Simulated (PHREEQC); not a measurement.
Dissolve 0.097 mol NH4Cl, 0.0057 mol Na2CO3 and 0.0022 mol KCl per kg of water at 20 °C. Closed to the air; pH follows from the charge balance.

All values are PHREEQC results (ion-association model, wateq4f.dat), not measurements.

### Question
Give the saturation index SI = log(IAP/K) of Nahcolite (NaHCO3), Halite (NaCl), before anything precipitates. Which could form?

### Answer
Nahcolite -3.82; Halite -4.74. All of them are undersaturated. (pH 8.30.)
